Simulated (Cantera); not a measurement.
# Reactions in the system H-O-V

Cantera with NASA thermochemical tables; ideal gases at 1 bar, condensed phases pure. Values are per mole of reaction as written; species without (g) are pure solids or liquids, kept so even where they would boil at 1 bar. VO: taken at fixed stoichiometry.

4 VO₂(g) + 2 OH(g) = H₂(g) + 2 V₂O₅

| T (K) | ΔH° (kJ) | ΔS° (J/K) | ΔG° (kJ) | log10 K | condensed phases |
|---|---|---|---|---|---|
| 648 | -2219.2 | -972.0 | -1589.4 | 128.11 | V₂O₅(s) |
| 848 | -2198.4 | -944.0 | -1397.9 | 86.10 | V₂O₅(s) |
| 1048 | -2045.5 | -782.0 | -1225.9 | 61.10 | V₂O₅(l) |
| 1248 | -2020.5 | -760.2 | -1071.8 | 44.86 | V₂O₅(l) |
| 1448 | -1996.2 | -742.1 | -921.6 | 33.24 | V₂O₅(l) |

V₂O₄ + 2 H₂(g) = 2 H₂O(g) + 2 VO

```tsv
T (K)	ΔH° (kJ)	ΔS° (J/K)	ΔG° (kJ)	log10 K
648	62.0	45.0	32.8	-2.65
848	57.1	38.4	24.5	-1.51
1048	53.3	34.4	17.3	-0.86
1248	50.6	32.0	10.7	-0.45
1448	48.9	30.8	4.4	-0.16
```
